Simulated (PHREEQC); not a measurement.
Part of a PHREEQC output (ion-association model, wateq4f.dat) (species under 1e-09 mol/kgw left out):

```
Initial solution 1.

-----------------------------Solution composition------------------------------

	Elements           Molality       Moles

	B                 2.530e-02   2.530e-02
	Cl                6.300e-03   6.300e-03
	Cu(2)             7.900e-03   7.900e-03
	F                 1.012e-01   1.012e-01

----------------------------Description of solution----------------------------

                                       pH  =   1.899      Charge balance
                                       pe  =   4.000
                        Activity of water  =   0.999
                 Ionic strength (mol/kgw)  =   3.808e-02
                       Mass of water (kg)  =   1.000e+00
                 Total alkalinity (eq/kg)  =  -9.170e-02
                       Temperature (°C)  =  25.00
                  Electrical balance (eq)  =  -1.120e-11
 Percent error, 100*(Cat-|An|)/(Cat+|An|)  =  -0.00
                               Iterations  =   9
                                  Total H  = 1.110416e+02
                                  Total O  = 5.551292e+01

----------------------------Distribution of species----------------------------

                                               Log       Log       Log    mole V
   Species          Molality    Activity  Molality  Activity     Gamma  cm³/mol

   H+              1.459e-02   1.261e-02    -1.836    -1.899    -0.063      0.00
   H2O             5.551e+01   9.989e-01     1.744    -0.000     0.000     18.07
B             2.530e-02
   BF4-            2.229e-02   1.829e-02    -1.652    -1.738    -0.086     (0)
   H3BO3           1.752e-03   1.767e-03    -2.757    -2.753     0.004     (0)
   BF3OH-          1.069e-03   8.774e-04    -2.971    -3.057    -0.086     (0)
   BF2(OH)2-       1.905e-04   1.564e-04    -3.720    -3.806    -0.086     (0)
   BF(OH)3-        3.474e-07   2.851e-07    -6.459    -6.545    -0.086     (0)
Cl            6.300e-03
   Cl-             6.232e-03   5.175e-03    -2.205    -2.286    -0.081     (0)
   CuCl+           6.723e-05   5.602e-05    -4.172    -4.252    -0.079     (0)
   CuCl2           1.543e-07   1.557e-07    -6.812    -6.808     0.004     (0)
Cu(2)         7.900e-03
   Cu+2            7.797e-03   4.022e-03    -2.108    -2.396    -0.288     (0)
   CuCl+           6.723e-05   5.602e-05    -4.172    -4.252    -0.079     (0)
   CuF+            3.545e-05   2.966e-05    -4.450    -4.528    -0.077     (0)
   CuCl2           1.543e-07   1.557e-07    -6.812    -6.808     0.004     (0)
   CuOH+           3.822e-09   3.185e-09    -8.418    -8.497    -0.079     (0)
F             1.012e-01
   BF4-            2.229e-02   1.829e-02    -1.652    -1.738    -0.086     (0)
   HF              7.600e-03   7.667e-03    -2.119    -2.115     0.004     (0)
   BF3OH-          1.069e-03   8.774e-04    -2.971    -3.057    -0.086     (0)
   F-              4.887e-04   4.053e-04    -3.311    -3.392    -0.081     (0)
   BF2(OH)2-       1.905e-04   1.564e-04    -3.720    -3.806    -0.086     (0)
   H2F2            1.519e-04   1.532e-04    -3.819    -3.815     0.004     (0)
   CuF+            3.545e-05   2.966e-05    -4.450    -4.528    -0.077     (0)
   HF2-            1.438e-05   1.192e-05    -4.842    -4.924    -0.081     (0)
   BF(OH)3-        3.474e-07   2.851e-07    -6.459    -6.545    -0.086     (0)

------------------------------Saturation indices-------------------------------

  Phase               SI** log IAP   log K(298 K,   1 atm)

  Atacamite        -8.72     -1.38    7.34  Cu2(OH)3Cl
  Cu(OH)2          -7.24      1.40    8.64  Cu(OH)2
  CuF2             -8.56     -9.18   -0.62  CuF2
  CuF2:2H2O        -4.63     -9.18   -4.55  CuF2:2H2O
  H2(g)           -11.80    -14.95   -3.15  H2
  H2O(g)           -1.51     -0.00    1.51  H2O
  Melanothallite  -10.70     -6.97    3.73  CuCl2
  O2(g)           -59.59    -62.48   -2.89  O2
  Tenorite         -6.22      1.40    7.62  CuO

**For a gas, SI = log10(fugacity). Fugacity = pressure * phi / 1 atm.
  For ideal gases, phi = 1.
```

Task: What share of the B does its main species hold, and what mean charge does dissolved B carry?

Result: BF4- holds 88 % of the B; over all its species the charge per B is -0.93.

No solid was allowed to form. Species that the database lacks are ignored. Real BF4- forms and hydrolyses slowly; the run takes it at equilibrium. Rows of some solids may be left out of the saturation table. The pe isn't typed and stays at its default of 4, so the indices of metals, sulfur and redox gases mean little.
